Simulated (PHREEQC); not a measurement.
# Brine (model solution)

Solution (20 °C and 50 atm): 0.96 mol MgCl2, 0.031 mol Na2SO4 and 0.15 mol NaCl per kg of water. Closed to the air; pH follows from the charge balance.

Model: Pitzer model, pitzer.dat, run in PHREEQC.

### Question
Give the saturation index SI = log(IAP/K) of Halite (NaCl), Brucite (Mg(OH)2), Thenardite (Na2SO4), before anything precipitates. Which could form?

### Answer
Halite -2.17; Brucite -5.63; Thenardite -4.38. All of them are undersaturated.

Under pressure, the constants of complexes without a molar volume in the database are unreliable.

A positive SI says that a solid can form, not how fast.
